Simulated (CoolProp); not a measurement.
R1234ze(Z) at 298.15 K and 0.118 MPa is throttled through a valve to 0.063 MPa with no heat exchange. Each further row changes one setting.

The numbers come from the reference Helmholtz-energy equation of state, Akasaka 2019 in CoolProp.

| case | temperature change (K) | final density (kg/m³) |
|---|---|---|
| as stated | -2.2 | 3.00 |
| outlet pressure 0.0189 MPa | -4.0 | 0.888 |
| outlet pressure 0.0819 MPa | -1.5 | 3.92 |
